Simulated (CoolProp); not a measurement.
CF3OCH3 (HFE-143m) at 298.15 K and 0.474 MPa is compressed adiabatically to 3.57 MPa with isentropic efficiency 0.6. Each further row changes one setting.

Model: reference Helmholtz-energy equation of state, Akasaka 2012, in CoolProp.

```json
[
 {"case": "as stated", "work (kJ/kg)": "___", "final temperature (K)": "401.9", "final density (kg/m³)": "167"},
 {"case": "efficiency 1", "work (kJ/kg)": "___", "final temperature (K)": "386.9", "final density (kg/m³)": "206"},
 {"case": "efficiency 0.65", "work (kJ/kg)": "63.8", "final temperature (K)": "___", "final density (kg/m³)": "___"}
]
```

**Question.** What belongs in the gaps?

**Answer.** 
- as stated, work (kJ/kg): 69.1
- efficiency 1, work (kJ/kg): 41.5
- efficiency 0.65, final temperature (K): 398.7
- efficiency 0.65, final density (kg/m³): 173
